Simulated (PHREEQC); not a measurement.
Predominance of As at 40 °C: total As 0.0001 mol/kgw, Br 0.003, in an inert sodium salt; pH is set by adding NaOH or an inert acid, and the ionic strength runs from 0.11 to 0.57 mol/kgw over the map. No CO2 enters from the air. The second axis is pe, inside the stability field of water, with full redox equilibrium. The run lets Arsenolite, As_native precipitate or redissolve, and no other solid.  Each point names the form that holds most of the As.

All values are PHREEQC results (ion-association model, wateq4f.dat), not measurements.

Task: Which form predominates at each of these points? (1) pH 8, pe 7 (Eh 0.43 V); (2) pH 1, pe 17 (Eh 1.06 V); (3) pH 8, pe 0 (Eh 0.00 V); (4) pH 13, pe 4 (Eh 0.25 V); (5) pH 1, pe 14 (Eh 0.87 V); (6) pH 12, pe 5 (Eh 0.31 V).

Result: (1) HAsO4-2; (2) H3AsO4 (aq); (3) HAsO4-2; (4) AsO4-3; (5) H3AsO4 (aq); (6) AsO4-3.

Phases and species missing from the database can't appear, and slow reactions may keep a real system off this map. Away from 25 °C the constants follow the database's enthalpies or fits; those with neither stay at their 25 °C values. Bromine and chlorine redox is not in the database.
